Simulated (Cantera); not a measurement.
An adiabatic, constant-volume homogeneous reactor starts with CH₄ : O₂ : N₂ = 1 : 4.55 : 17.1 (molar parts), equivalence ratio 0.44, at 1100 K and 1.78 atm. Integrator tolerance rtol = 1e-08.

Cantera simulation using GRI-Mech 3.0 (53 species, 325 reactions); the numbers are that mechanism's predictions, not measurements.

Problem. What does this change do: pressure from 1.78 atm to 4.93 atm?

Solution. 
| quantity | before | after |
|---|---|---|
| time of steepest temperature rise | 75.1 ms | 26.2 ms |
| temperature at 10.0 s | 2248 K | 2255 K |
| equilibrium temperature | 2248 K | 2255 K |
| x(CH₄) at 10.0 s | <1e-12 (gas-phase equilibrium <1e-12) | <1e-12 (gas-phase equilibrium <1e-12) |
| x(O₂) at 10.0 s | 0.107 (gas-phase equilibrium 0.107) | 0.107 (gas-phase equilibrium 0.107) |
| x(CH₂O) at 10.0 s | <1e-12 (gas-phase equilibrium <1e-12) | <1e-12 (gas-phase equilibrium <1e-12) |
| x(H₂O₂) at 10.0 s | 2.09e-7 (gas-phase equilibrium 2.09e-7) | 3.58e-7 (gas-phase equilibrium 3.58e-7) |
| x(C₂H₄) at 10.0 s | <1e-12 (gas-phase equilibrium <1e-12) | <1e-12 (gas-phase equilibrium <1e-12) |

Problem. What does this change do: constant pressure in place of constant volume?

Solution. 
```json
[
 {"quantity": "time of steepest temperature rise", "before": "75.1 ms", "after": "76.9 ms"},
 {"quantity": "temperature at 10.0 s", "before": "2248 K", "after": "2026 K"},
 {"quantity": "equilibrium temperature", "before": "2248 K", "after": "2026 K"},
 {"quantity": "x(CH₄) at 10.0 s", "before": "<1e-12 (gas-phase equilibrium <1e-12)", "after": "<1e-12 (gas-phase equilibrium <1e-12)"},
 {"quantity": "x(O₂) at 10.0 s", "before": "0.107 (gas-phase equilibrium 0.107)", "after": "0.109 (gas-phase equilibrium 0.109)"},
 {"quantity": "x(CH₂O) at 10.0 s", "before": "<1e-12 (gas-phase equilibrium <1e-12)", "after": "<1e-12 (gas-phase equilibrium <1e-12)"},
 {"quantity": "x(H₂O₂) at 10.0 s", "before": "2.09e-7 (gas-phase equilibrium 2.09e-7)", "after": "7.83e-8 (gas-phase equilibrium 7.83e-8)"},
 {"quantity": "x(C₂H₄) at 10.0 s", "before": "<1e-12 (gas-phase equilibrium <1e-12)", "after": "<1e-12 (gas-phase equilibrium <1e-12)"}
]
```
